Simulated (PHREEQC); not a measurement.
Predominance of Ca at 10 °C: total Ca 1e-06 mol/kgw, in an inert sodium salt; pH is set by adding NaOH or an inert acid, and the ionic strength runs from 0.0010 to 0.34 mol/kgw over the map. No CO2 enters from the air. The second axis is log10 of total F in mol/kgw; Ca is present as Ca, under 0.21 atm of O2. Solids allowed: Fluorite, Portlandite. Others were left out.  Each point names the form that holds most of the Ca.

The numbers come from PHREEQC with the ion-association model, wateq4f.dat.

```
log total F | pH from 4 to 13 in steps of 0.75
    -1 | B  B  B  B  B  B  B  B  B  B  B  B  B
 -1.33 | B  B  B  B  B  B  B  B  B  B  B  B  B
 -1.67 | B  B  B  B  B  B  B  B  B  B  B  B  B
    -2 | A  B  B  B  B  B  B  B  B  B  B  A  A
 -2.33 | A  A  A  A  A  A  A  A  A  A  A  A  A
 -2.67 | A  A  A  A  A  A  A  A  A  A  A  A  A
    -3 | A  A  A  A  A  A  A  A  A  A  A  A  A
 -3.33 | A  A  A  A  A  A  A  A  A  A  A  A  C
 -3.67 | A  A  A  A  A  A  A  A  A  A  A  A  C
    -4 | A  A  A  A  A  A  A  A  A  A  A  A  C
 -4.33 | A  A  A  A  A  A  A  A  A  A  A  A  C
 -4.67 | A  A  A  A  A  A  A  A  A  A  A  A  C
    -5 | A  A  A  A  A  A  A  A  A  A  A  A  C
```

Key: A = Ca+2, B = Fluorite (solid), C = CaOH+.

Phases and species missing from the database can't appear, and slow reactions may keep a real system off this map. Away from 25 °C the constants follow the database's enthalpies or fits; those with neither stay at their 25 °C values.
